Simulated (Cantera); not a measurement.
Charge: 1 mol CH3SiH3, 0.076 mol HCl, 6.8 mol H2.

Cantera equilibrium calculation (NASA polynomials, part measured and part estimated; ideal gas, pure solids and liquids). Candidate condensed phases: C, C6H6, C7H8, C8H18, Si, SiC; 109 gas species. The feed counts by its element totals alone. The tables' values for SiCl3 are old estimates. The numbers say what is thermodynamically allowed, not how fast it happens.

**Question.** What condenses at these points (T in °C, P in Pa): (977, 10000); (1977, 1000); (1277, 3200); (1477, 3200); (1977, 100); (1677, 100000)?

**Answer.** 
```
T (°C)  P in Pa  condensed phases  Si condensed (%)
------  -------  ----------------  ----------------
977       10000               SiC             100.0
1977       1000           C + SiC              90.0
1277       3200               SiC             100.0
1477       3200               SiC             100.0
1977        100                 C               0.0
1677     100000               SiC              99.9
```
